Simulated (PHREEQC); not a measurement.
Part of a PHREEQC output (ion-association model, wateq4f.dat) (species under 1e-09 mol/kgw left out):

```
Initial solution 1.

-----------------------------Solution composition------------------------------

	Elements           Molality       Moles

	Cl                6.800e-03   6.800e-03
	F                 6.300e-02   6.300e-02

----------------------------Description of solution----------------------------

                                       pH  =   2.002      Charge balance
                                       pe  =   4.000
                        Activity of water  =   0.999
                 Ionic strength (mol/kgw)  =   1.094e-02
                       Mass of water (kg)  =   1.000e+00
                 Total alkalinity (eq/kg)  =  -6.980e-02
                       Temperature (°C)  =  25.00
                  Electrical balance (eq)  =  -3.305e-11
 Percent error, 100*(Cat-|An|)/(Cat+|An|)  =  -0.00
                               Iterations  =   8
                                  Total H  = 1.110822e+02
                                  Total O  = 5.550622e+01

----------------------------Distribution of species----------------------------

                                               Log       Log       Log    mole V
   Species          Molality    Activity  Molality  Activity     Gamma  cm³/mol

   H+              1.094e-02   9.957e-03    -1.961    -2.002    -0.041      0.00
   H2O             5.551e+01   9.987e-01     1.744    -0.001     0.000     18.07
Cl            6.800e-03
   Cl-             6.800e-03   6.096e-03    -2.167    -2.215    -0.047     (0)
F             6.300e-02
   HF              4.679e-02   4.691e-02    -1.330    -1.329     0.001     (0)
   H2F2            5.720e-03   5.735e-03    -2.243    -2.241     0.001     (0)
   F-              3.505e-03   3.141e-03    -2.455    -2.503    -0.048     (0)
   HF2-            6.309e-04   5.654e-04    -3.200    -3.248    -0.048     (0)

------------------------------Saturation indices-------------------------------

  Phase               SI** log IAP   log K(298 K,   1 atm)

  H2(g)           -12.00    -15.15   -3.15  H2
  H2O(g)           -1.51     -0.00    1.51  H2O
  O2(g)           -59.18    -62.07   -2.89  O2

**For a gas, SI = log10(fugacity). Fugacity = pressure * phi / 1 atm.
  For ideal gases, phi = 1.
```

Problem. What share of the F does its main species hold, and what mean charge does dissolved F carry?

Solution. HF holds 74 % of the F; over all its species the charge per F is -0.07.

No solid was allowed to form. Species that the database lacks are ignored. wateq4f.dat counts part of the HF as a dimer, H2F2, which phreeqc.dat doesn't know; its constant is uncertain. Rows of some solids may be left out of the saturation table. The pe isn't typed and stays at its default of 4, so the indices of metals, sulfur and redox gases mean little.
